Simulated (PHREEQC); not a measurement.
PHREEQC input (Pitzer model, pitzer.dat):

```
SOLUTION 1
  temp 92
  units mol/kgw
  pH 7 charge
  Cl 2.82
  K 2.4
  Mg 0.21
END
```

Output:

```
Initial solution 1.

-----------------------------Solution composition------------------------------

	Elements           Molality       Moles

	Cl                2.820e+00   2.820e+00
	K                 2.400e+00   2.400e+00
	Mg                2.100e-01   2.100e-01

----------------------------Description of solution----------------------------

                                       pH  =   5.510      Charge balance
                                       pe  =   4.000
    Specific Conductance (µS/cm,  92°C)  = 479441
                        Density (g/cm³)  =   1.07501
                               Volume (L)  =   1.11526
                        Activity of water  =   0.911
                 Ionic strength (mol/kgw)  =   3.030e+00
                       Mass of water (kg)  =   1.000e+00
                 Total alkalinity (eq/kg)  =   3.793e-15
                       Temperature (°C)  =  92.00
                  Electrical balance (eq)  =   4.225e-13
 Percent error, 100*(Cat-|An|)/(Cat+|An|)  =   0.00
                               Iterations  =  11
                         Gamma iterations  =   4
                      Osmotic coefficient  =   0.95543
                         Density of water  =   0.96395
                                  Total H  = 1.110124e+02
                                  Total O  = 5.550622e+01

----------------------------Distribution of species----------------------------

                                                    MacInnes  MacInnes
                                MacInnes       Log       Log       Log    mole V
   Species          Molality    Activity  Molality  Activity     Gamma  cm³/mol

   H+              3.097e-06   3.093e-06    -5.509    -5.510    -0.001      0.00
   OH-             2.760e-07   1.256e-07    -6.559    -6.901    -0.342      1.11
   H2O             5.551e+01   9.108e-01     1.744    -0.041     0.000     18.69
Cl            2.820e+00
   Cl-             2.820e+00   1.590e+00     0.450     0.201    -0.249     19.29
K             2.400e+00
   K+              2.400e+00   1.369e+00     0.380     0.136    -0.244     11.64
Mg            2.100e-01
   Mg+2            2.100e-01   3.591e-02    -0.678    -1.445    -0.767    -21.29
   MgOH+           2.821e-06   1.946e-06    -5.550    -5.711    -0.161     (0)

------------------------------Saturation indices-------------------------------

  Phase               SI** log IAP   log K(365 K,   1 atm)

  Bischofite       -5.06     -1.29    3.78  MgCl2:6H2O
  Brucite          -5.02    -15.25  -10.23  Mg(OH)2
  Carnallite       -5.19     -0.95    4.24  KMgCl3:6H2O
  H2O(g)           -0.17     -0.04    0.13  H2O
  MgCl2_2H2O      -11.12     -1.12   10.00  MgCl2:2H2O
  MgCl2_4H2O       -6.83     -1.20    5.63  MgCl2:4H2O
  Sylvite          -0.97      0.34    1.31  KCl

**For a gas, SI = log10(fugacity). Fugacity = pressure * phi / 1 atm.
  For ideal gases, phi = 1.
```

No solid was allowed to form. Constants without temperature data keep their 25 °C values here. Rows of some solids may be left out of the saturation table. The pe isn't typed and stays at its default of 4, so the indices of metals, sulfur and redox gases mean little. Solids whose constants lack an enthalpy keep their 25 °C log K in the table.
